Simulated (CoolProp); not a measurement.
The fluid at 293.15 K and 0.0405 MPa flows at 0.57 m/s in a round tube of 1 mm bore and 0.25 µm roughness, fully developed (64/Re and Nu = 3.66 if laminar; Colebrook and Gnielinski if turbulent). The same conditions are run with several fluids, on thermodynamics alone (safety and materials aside).

Model: reference Helmholtz-energy equation of state of each fluid (n-butane: Bücker 2006; oxygen: Schmidt 1985; R13: Platzer 1990; CHF3 (R23): Penoncello 2003; R236EA: Rui 2013), in CoolProp. The equations of Platzer and Polt are older, rougher fits.

Rank n-butane, oxygen, R13, CHF3 (R23), R236EA by Reynolds number, highest first.

R236EA (136), n-butane (76.4), R13 (70.3), CHF3 (R23) (45.3), oxygen (15.0)

```
fluid       Darcy friction factor  pressure drop (Pa/m)  heat-transfer coefficient (W/(m² K))  mass flow (kg/h)
----------  ---------------------  --------------------  ------------------------------------  ----------------
n-butane                    0.837                   133                                  58.8           0.00158
oxygen                       4.28                   370                                  94.9          0.000857
R13                         0.910                   258                                  43.9           0.00281
CHF3 (R23)                   1.41                   268                                  48.5           0.00188
R236EA                      0.471                   196                                  51.4           0.00413
```

Transport values come from each fluid's own correlations; those of R13, R236EA are estimates that may be off by 10 % or more.
